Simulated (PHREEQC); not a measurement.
1.6 mol of Quartz (SiO2) reacts with 1 kg of water at 80 °C by the database's rate law, with 97 m² per mol, salt factor 1. O2 is buffered at 0.21 atm. The system is closed to CO2. Nothing may precipitate in this run.

The numbers come from PHREEQC with the ion-association model, phreeqc.dat.

```json
[
 {"time (s)": "125000", "pH": "6.25", "dissolved Si (mol/kgw)": "0.000101", "SI of Quartz": "-0.70"},
 {"time (s)": "375000", "pH": "(withheld)", "dissolved Si (mol/kgw)": "0.000246", "SI of Quartz": "-0.31"},
 {"time (s)": "625000", "pH": "(withheld)", "dissolved Si (mol/kgw)": "0.000339", "SI of Quartz": "-0.17"},
 {"time (s)": "875000", "pH": "(withheld)", "dissolved Si (mol/kgw)": "0.000399", "SI of Quartz": "-0.10"},
 {"time (s)": "1120000", "pH": "6.14", "dissolved Si (mol/kgw)": "0.000437", "SI of Quartz": "-0.06"},
 {"time (s)": "1250000", "pH": "6.14", "dissolved Si (mol/kgw)": "0.000451", "SI of Quartz": "-0.05"},
 {"time (s)": "1500000", "pH": "6.14", "dissolved Si (mol/kgw)": "0.000471", "SI of Quartz": "-0.03"},
 {"time (s)": "1750000", "pH": "6.13", "dissolved Si (mol/kgw)": "0.000483", "SI of Quartz": "-0.02"},
 {"time (s)": "2000000", "pH": "6.13", "dissolved Si (mol/kgw)": "0.000491", "SI of Quartz": "-0.01"}
]
```

Task: Fill in the missing entries.

Result: 
- 375000, pH: 6.20
- 625000, pH: 6.17
- 875000, pH: 6.15

At this temperature some constants are extrapolated from 25 °C, and those without enthalpy data are left unchanged.
